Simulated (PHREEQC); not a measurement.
PHREEQC input (ion-association model, phreeqc.dat):

```
SOLUTION 1
  temp 25
  units mmol/kgw
  pH 7 charge
  S(6) 2.3
  Na 33.367
  Cl 31
  C(4) 1 CO2(g) -1
END
```

Output (species under 1e-08 mol/kgw left out):

```
Initial solution 1.

-----------------------------Solution composition------------------------------

	Elements           Molality       Moles

	C(4)              3.373e-03   3.373e-03  Equilibrium with CO2(g)
	Cl                3.100e-02   3.100e-02
	Na                3.337e-02   3.337e-02
	S(6)              2.300e-03   2.300e-03

----------------------------Description of solution----------------------------

                                       pH  =   2.754      Charge balance
                                       pe  =   4.000
    Specific Conductance (µS/cm,  25°C)  = 4440
                        Density (g/cm³)  =   0.99860
                               Volume (L)  =   1.00365
                        Activity of water  =   0.999
                 Ionic strength (mol/kgw)  =   3.718e-02
                       Mass of water (kg)  =   1.000e+00
                 Total alkalinity (eq/kg)  =  -2.233e-03
                       Total CO2 (mol/kg)  =   3.373e-03
                       Temperature (°C)  =  25.00
                  Electrical balance (eq)  =   1.466e-16
 Percent error, 100*(Cat-|An|)/(Cat+|An|)  =   0.00
                               Iterations  =   7
                                  Total H  = 1.110147e+02
                                  Total O  = 5.552216e+01

----------------------------Distribution of species----------------------------

                                               Log       Log       Log    mole V
   Species          Molality    Activity  Molality  Activity     Gamma  cm³/mol

   H+              2.035e-03   1.762e-03    -2.691    -2.754    -0.063      0.00
   H2O             5.551e+01   9.988e-01     1.744    -0.001     0.000     18.07
C(4)          3.373e-03
   CO2             3.372e-03   3.401e-03    -2.472    -2.468     0.004     34.43
   HCO3-           1.015e-06   8.574e-07    -5.994    -6.067    -0.073     24.92
   (CO2)2          2.105e-07   2.123e-07    -6.677    -6.673     0.004     68.87
   NaHCO3          1.335e-08   1.347e-08    -7.874    -7.871     0.004      1.80
Cl            3.100e-02
   Cl-             3.100e-02   2.582e-02    -1.509    -1.588    -0.079     18.23
Na            3.337e-02
   Na+             3.321e-02   2.793e-02    -1.479    -1.554    -0.075     -1.25
   NaSO4-          1.611e-04   1.361e-04    -3.793    -3.866    -0.073     15.16
   NaHCO3          1.335e-08   1.347e-08    -7.874    -7.871     0.004      1.80
S(6)          2.300e-03
   SO4-2           1.940e-03   9.719e-04    -2.712    -3.012    -0.300     15.12
   HSO4-           1.987e-04   1.665e-04    -3.702    -3.779    -0.077     40.43
   NaSO4-          1.611e-04   1.361e-04    -3.793    -3.866    -0.073     15.16

------------------------------Saturation indices-------------------------------

  Phase               SI** log IAP   log K(298 K,   1 atm)

  CO2(g)           -1.00     -2.47   -1.47  CO2	 Pressure   0.1 atm, phi 0.999
  H2(g)           -13.56    -16.66   -3.10  H2
  H2O(g)           -1.50     -0.00    1.50  H2O
  Halite           -4.71     -3.14    1.57  NaCl
  O2(g)           -56.17    -59.07   -2.89  O2

**For a gas, SI = log10(fugacity). Fugacity = pressure * phi / 1 atm.
  For ideal gases, phi = 1.
```

Precipitation was switched off in this run. Species that the database lacks are ignored. Rows of some solids may be left out of the saturation table. The pe isn't typed and stays at its default of 4, so the indices of metals, sulfur and redox gases mean little.
